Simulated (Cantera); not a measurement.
What does this Cantera script print?

```python
import numpy as np
import cantera as ct

gas_names = """
    Br Br2 H HBr H2 Si SiBr SiBr2 SiBr3 SiBr4 SiH SiHBr3 SiH2 SiH2Br2 SiH3 SiH3Br SiH4 Si2 Si3
""".split()
cond_names = """
    Br2(cr) Br2(L) Si(cr) Si(L)
""".split()


# ... load() reads the species with a 1 bar reference pressure and builds the phases ...
atoms = {
    'Si': {'Si': 1},
    'HBr': {'H': 1, 'Br': 1},
    'H2': {'H': 2},
}
top_T = {}  # K; cautious upper limits of use, not melting points


# ... equilibrate(T, P, feed) seeds the gas with the atoms and calls Mixture.equilibrate('TP', solver="vcs", rtol=1e-11, max_steps=5000) ...
results = []
T = 1325  # K
P = 100000  # Pa
for m in [1.6, 2.3, 3.3, 4.7, 6.6, 9.4, 13, 19, 27]:
    feed = {'Si': 1, 'HBr': 3.4, 'H2': m}  # mol
    mix = equilibrate(T, P, feed)
    results.append((T, P, feed, dict(zip(mix.species_names, mix.species_moles))))

top = {s: max(r[3][s] / sum(r[3][g] for g in gas_names) for r in results) for s in gas_names}
cols = sorted((s for s in top if top[s] > 1e-06), key=lambda s: -top[s])[:7]
seen = [c for c in cond_names if any(r[3].get(c, 0) > 1e-12 for r in results)]
print("log10 of partial pressures in bar; condensed amounts in mol")
print(f"{'n(H2)':>10s}" + "".join(f"{s[:9]:>10s}" for s in cols + seen))
for T, P, feed, n in results:
    ng = sum(n[g] for g in gas_names)
    print(f"{feed['H2']:10.4g}" + "".join(f"{np.log10(max(n[s] / ng * P / 1e5, 1e-99)):10.3f}" for s in cols)
          + "".join(f"{n.get(c, 0):10.4g}" for c in seen))
```

It prints:

```
log10 of partial pressures in bar; condensed amounts in mol
     n(H2)        H2       HBr     SiBr4     SiBr2    SiHBr3     SiBr3   SiH2Br2    Si(cr)
       1.6    -0.169    -0.894    -0.943    -1.320    -1.722    -1.917    -2.821    0.1476
       2.3    -0.148    -0.906    -1.032    -1.365    -1.778    -1.984    -2.844    0.1601
       3.3    -0.127    -0.923    -1.143    -1.420    -1.850    -2.067    -2.879    0.1776
       4.7    -0.107    -0.946    -1.274    -1.486    -1.939    -2.165    -2.924    0.2013
       6.6    -0.090    -0.975    -1.423    -1.561    -2.042    -2.277    -2.982     0.232
       9.4    -0.074    -1.012    -1.605    -1.652    -2.171    -2.414    -3.057    0.2743
        13    -0.061    -1.054    -1.799    -1.748    -2.309    -2.559    -3.140    0.3239
        19    -0.048    -1.114    -2.063    -1.880    -2.501    -2.757    -3.260    0.3962
        27    -0.038    -1.180    -2.350    -2.024    -2.712    -2.973    -3.393    0.4758
```

Cantera equilibrium calculation (NASA polynomials, part measured and part estimated; ideal gas, pure solids and liquids). The tables' values for SiBr3 are old estimates; treat these amounts as uncertain.
